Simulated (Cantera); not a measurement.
A closed system holds: 1 mol SiC, 4.3 mol CO2, 44 mol N2, held at 1.33 mbar.

Method: chemical equilibrium by Gibbs-energy minimisation in Cantera with the NASA 1993 tables (ideal gas, pure condensed phases). Candidate condensed phases: C, Si, SiC, SiO2, Si2N2O, Si3N4; 34 gas species. The tables hold silica as quartz up to 1696 K and as liquid above; real silica turns to tridymite and cristobalite and melts near 1996 K. Equilibrium is a limit: real reactors are often held back by kinetics, nucleation or transport.

Task: Which condensed phases are stable at each of these points (T (K)): 925, 1075, 1225, 1375, 1525, 1675, 1825?

Result: 
```tsv
T (K)	condensed phases	Si condensed (%)
925	SiO2(β-quartz)	100.0
1075	SiO2(β-quartz)	100.0
1225	SiO2(β-quartz)	100.0
1375	SiO2(β-quartz)	100.0
1525	SiO2(β-quartz)	100.0
1675	SiO2(β-quartz)	99.5
1825	SiO2(condensed)	90.5
```

From 925 K to 1675 K the condensed part is SiO2(β-quartz). At 1825 K the condensed part is SiO2(condensed).
